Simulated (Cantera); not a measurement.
# Reactions in the system H-Nb-O

Standard-state values (1 bar) from the NASA 1993 polynomials, evaluated with Cantera. Values are per mole of reaction as written; species without (g) are pure solids or liquids, kept so even where they would boil at 1 bar. NbO: taken at fixed stoichiometry.

2 NbO + H₂O₂(g) ⇌ 2 NbO₂(g) + H₂(g)

| T (K) | ΔH° (kJ) | ΔS° (J/K) | ΔG° (kJ) | log10 K | condensed phases |
|---|---|---|---|---|---|
| 300 | 575.6 | 349.9 | 470.7 | -81.95 | NbO(s) |
| 2748 | 321.5 | 216.5 | -273.4 | 5.20 | NbO(l) |
| 2773 | 320.3 | 216.0 | -278.8 | 5.25 | NbO(l) |
| 2798 | 319.0 | 215.6 | -284.2 | 5.31 | NbO(l) |
| 2823 | 317.7 | 215.1 | -289.6 | 5.36 | NbO(l) |
| 2848 | 316.4 | 214.7 | -294.9 | 5.41 | NbO(l) |
| 2873 | 315.1 | 214.2 | -300.3 | 5.46 | NbO(l) |
| 2898 | 313.9 | 213.8 | -305.7 | 5.51 | NbO(l) |
